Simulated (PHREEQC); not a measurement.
Part of a PHREEQC output (ion-association model, phreeqc.dat) (species under 1e-09 mol/kgw left out):

```
Initial solution 1.

-----------------------------Solution composition------------------------------

	Elements           Molality       Moles

	B                 6.300e-04   6.300e-04
	Cl                2.200e-02   2.200e-02
	Cu(2)             1.100e-02   1.100e-02
	S(6)              3.600e-05   3.600e-05

----------------------------Description of solution----------------------------

                                       pH  =   4.189      Charge balance
                                       pe  =   4.000
    Specific Conductance (µS/cm,  25°C)  = 2424
                        Density (g/cm³)  =   0.99842
                               Volume (L)  =   1.00311
                        Activity of water  =   0.999
                 Ionic strength (mol/kgw)  =   3.238e-02
                       Mass of water (kg)  =   1.000e+00
                 Total alkalinity (eq/kg)  =  -7.200e-05
                       Temperature (°C)  =  25.00
                  Electrical balance (eq)  =   3.119e-10
 Percent error, 100*(Cat-|An|)/(Cat+|An|)  =   0.00
                               Iterations  =   8
                                  Total H  = 1.110144e+02
                                  Total O  = 5.550825e+01

----------------------------Distribution of species----------------------------

                                               Log       Log       Log    mole V
   Species          Molality    Activity  Molality  Activity     Gamma  cm³/mol

   H+              7.435e-05   6.477e-05    -4.129    -4.189    -0.060      0.00
   H2O             5.551e+01   9.994e-01     1.744    -0.000     0.000     18.07
B             6.300e-04
   H3BO3           6.300e-04   6.347e-04    -3.201    -3.197     0.003     39.23
   H2BO3-          6.669e-09   5.639e-09    -8.176    -8.249    -0.073     (0)
Cl            2.200e-02
   Cl-             2.166e-02   1.823e-02    -1.664    -1.739    -0.075     18.21
   CuCl+           3.321e-04   2.799e-04    -3.479    -3.553    -0.074      0.78
   CuCl2           2.719e-06   2.740e-06    -5.566    -5.562     0.003     31.02
Cu(2)         1.100e-02
   Cu+2            1.065e-02   5.706e-03    -1.973    -2.244    -0.271    -26.21
   CuCl+           3.321e-04   2.799e-04    -3.479    -3.553    -0.074      0.78
   CuSO4           1.347e-05   1.357e-05    -4.871    -4.867     0.003     13.09
   CuCl2           2.719e-06   2.740e-06    -5.566    -5.562     0.003     31.02
   CuOH+           1.045e-06   8.805e-07    -5.981    -6.055    -0.074     (0)
   Cu2(OH)2+2      6.634e-07   3.392e-07    -6.178    -6.470    -0.291     (0)
   Cu(OH)2         2.818e-08   2.839e-08    -7.550    -7.547     0.003     (0)
S(6)          3.600e-05
   SO4-2           2.244e-05   1.165e-05    -4.649    -4.934    -0.285     15.07
   CuSO4           1.347e-05   1.357e-05    -4.871    -4.867     0.003     13.09
   HSO4-           8.676e-08   7.337e-08    -7.062    -7.134    -0.073     40.41

------------------------------Saturation indices-------------------------------

  Phase               SI** log IAP   log K(298 K,   1 atm)

  H2(g)           -16.43    -19.53   -3.10  H2
  H2O(g)           -1.50     -0.00    1.50  H2O
  O2(g)           -50.43    -53.33   -2.89  O2

**For a gas, SI = log10(fugacity). Fugacity = pressure * phi / 1 atm.
  For ideal gases, phi = 1.
```

### Question
What share of the Cl does its main species hold, and what mean charge does dissolved Cl carry?

### Answer
Cl- holds 98 % of the Cl; over all its species the charge per Cl is -0.97.

Precipitation was switched off in this run. Rows of some solids may be left out of the saturation table. The pe isn't typed and stays at its default of 4, so the indices of metals, sulfur and redox gases mean little.
